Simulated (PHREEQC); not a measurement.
Na2CO3 is added in steps, without added water, to 1 kg of water holding 0.0009 mol Na2HAsO4 and 0.00017 mol HCl, at 25 °C. Oxygen is held at 0.21 atm. The system is closed to CO2. Solids allowed: Halite, Nahcolite, Natron. Others were left out.

Base run: PHREEQC, ion-association model, wateq4f.dat. Each further column changes one thing. The table gives CO3-2 (mol/kgw).

```csv
Na2CO3 added (mol),base,Na2HAsO4 replaced by NaF at the same molality,Na2HAsO4 from 0.0009 to 0.00099 mol/kgw,HCl from 0.00017 to 0.000255 mol/kgw,no solid may form
0,0,0,0,0,0
9e-05,6.02e-7,3.53e-10,6.64e-7,2.64e-7,6.02e-7
0.00018,8.95e-6,4.97e-6,9.18e-6,1.30e-6,8.95e-6
0.000315,7.26e-5,7.81e-5,7.21e-5,3.45e-5,7.26e-5
0.000405,0.000125,0.000134,0.000124,8.53e-5,0.000125
0.000495,0.000180,0.000193,0.000179,0.000141,0.000180
0.000585,0.000239,0.000255,0.000237,0.000199,0.000239
0.00072,0.000330,0.000350,0.000328,0.000290,0.000330
0.00081,0.000393,0.000416,0.000390,0.000352,0.000393
0.0009,0.000456,0.000482,0.000453,0.000416,0.000456
```
